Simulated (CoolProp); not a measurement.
R1234yf at 298.15 K and 1.3 MPa flows at 0.39 m/s in a round tube of 2 mm bore and 15 µm roughness, fully developed (64/Re and Nu = 3.66 if laminar; Colebrook and Gnielinski if turbulent). Each further row changes one setting.

The numbers come from the reference Helmholtz-energy equation of state, Lemmon 2022 in CoolProp.

```tsv
case	Reynolds number	Darcy friction factor	pressure drop (Pa/m)	heat-transfer coefficient (W/(m² K))	mass flow (kg/h)
as stated	?	?	1830	1280	4.84
velocity 0.78 m/s	11600	0.0398	?	?	?
diameter 4 mm	11600	0.0352	734	1200	?
```

### Question
Fill in the missing entries.

### Answer

- as stated, Reynolds number: 5790
- as stated, Darcy friction factor: 0.0439
- velocity 0.78 m/s, pressure drop (Pa/m): 6630
- velocity 0.78 m/s, heat-transfer coefficient (W/(m² K)): 2630
- velocity 0.78 m/s, mass flow (kg/h): 9.67
- diameter 4 mm, mass flow (kg/h): 19.3

Viscosity comes from a separate model (Bell 2016), an estimate that may be off by 10 % or more. Thermal conductivity comes from a separate model (Perkins 2011).
